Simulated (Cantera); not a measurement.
Source: NASA polynomial tables (part measured, part estimated), evaluated in Cantera. Values are per mole of reaction as written; species without (g) are pure solids or liquids, kept so even where they would boil at 1 bar.

4 HF(g) + 2 K(g) = 2 KHF2 + H2(g), with ΔH° = -950.3 kJ and ΔS° = -676.7 J/K at 300 K.

Problem. How far is the shortcut ΔG° ≈ ΔH°(300 K) − T·ΔS°(300 K) from the full temperature-dependent value at 950, 1000, 1050, 1100, 1150, 1200, 1250, 1300 K?

Solution. 
```
T (K)  shortcut (kJ)  full (kJ)  difference (kJ)  difference in log10 K  condensed phases
-----  -------------  ---------  ---------------  ---------------------  ----------------
950           -307.4     -366.5             59.1                  -3.25           KHF2(l)
1000          -273.6     -340.1             66.5                  -3.47           KHF2(l)
1050          -239.8     -313.9             74.1                  -3.69           KHF2(l)
1100          -205.9     -287.9             82.0                  -3.89           KHF2(l)
1150          -172.1     -262.1             89.9                  -4.09           KHF2(l)
1200          -138.3     -236.4             98.1                  -4.27           KHF2(l)
1250          -104.4     -210.8            106.4                  -4.45           KHF2(l)
1300           -70.6     -185.5            114.9                  -4.61           KHF2(l)
```
The shortcut ignores heat capacities and the phase changes listed.
